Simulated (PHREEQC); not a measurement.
PHREEQC input (ion-association model, phreeqc.dat):

```
SOLUTION 1
  temp 20
  units mol/kgw
  pH 7 charge
  F 0.073
  C(4) 0.0042
  Na 0.0042
END
```

Output (species under 1e-12 mol/kgw left out):

```
Initial solution 1.

-----------------------------Solution composition------------------------------

	Elements           Molality       Moles

	C(4)              4.200e-03   4.200e-03
	F                 7.300e-02   7.300e-02
	Na                4.200e-03   4.200e-03

----------------------------Description of solution----------------------------

                                       pH  =   2.241      Charge balance
                                       pe  =   4.000
    Specific Conductance (µS/cm,  20°C)  = 2382
                        Density (g/cm³)  =   0.99903
                               Volume (L)  =   1.00271
                        Activity of water  =   0.999
                 Ionic strength (mol/kgw)  =   1.048e-02
                       Mass of water (kg)  =   1.000e+00
                 Total alkalinity (eq/kg)  =  -6.880e-02
                       Total CO2 (mol/kg)  =   4.200e-03
                       Temperature (°C)  =  20.00
                  Electrical balance (eq)  =  -3.405e-12
 Percent error, 100*(Cat-|An|)/(Cat+|An|)  =  -0.00
                               Iterations  =   8
                                  Total H  = 1.110812e+02
                                  Total O  = 5.551462e+01

----------------------------Distribution of species----------------------------

                                               Log       Log       Log    mole V
   Species          Molality    Activity  Molality  Activity     Gamma  cm³/mol

   H+              6.298e-03   5.747e-03    -2.201    -2.241    -0.040      0.00
   OH-             1.323e-12   1.189e-12   -11.878   -11.925    -0.046     -4.25
   H2O             5.551e+01   9.985e-01     1.744    -0.001     0.000     18.05
C(4)          4.200e-03
   CO2             4.199e-03   4.209e-03    -2.377    -2.376     0.001     34.19
   HCO3-           3.358e-07   3.036e-07    -6.474    -6.518    -0.044     24.36
   (CO2)2          2.737e-07   2.744e-07    -6.563    -6.562     0.001     68.37
   NaHCO3          6.615e-10   6.631e-10    -9.179    -9.178     0.001      1.80
F             7.300e-02
   HF              6.059e-02   6.074e-02    -1.218    -1.217     0.001     12.26
   F-              8.570e-03   7.703e-03    -2.067    -2.113    -0.046     -1.32
   HF2-            1.911e-03   1.721e-03    -2.719    -2.764    -0.045     21.87
   NaF             1.669e-05   1.673e-05    -4.778    -4.777     0.001      7.06
Na            4.200e-03
   Na+             4.183e-03   3.774e-03    -2.378    -2.423    -0.045     -1.66
   NaF             1.669e-05   1.673e-05    -4.778    -4.777     0.001      7.06
   NaHCO3          6.615e-10   6.631e-10    -9.179    -9.178     0.001      1.80

------------------------------Saturation indices-------------------------------

  Phase               SI** log IAP   log K(293 K,   1 atm)

  CO2(g)           -0.97     -2.38   -1.41  CO2
  H2(g)           -12.52    -15.61   -3.09  H2
  H2O(g)           -1.63     -0.00    1.63  H2O
  O2(g)           -59.95    -62.80   -2.85  O2

**For a gas, SI = log10(fugacity). Fugacity = pressure * phi / 1 atm.
  For ideal gases, phi = 1.
```

This is a speciation only: nothing precipitates in the calculation. Species that the database lacks are ignored. Rows of some solids may be left out of the saturation table. The pe isn't typed and stays at its default of 4, so the indices of metals, sulfur and redox gases mean little. The printed conductance leaves out ions that have no diffusion coefficient in the database.
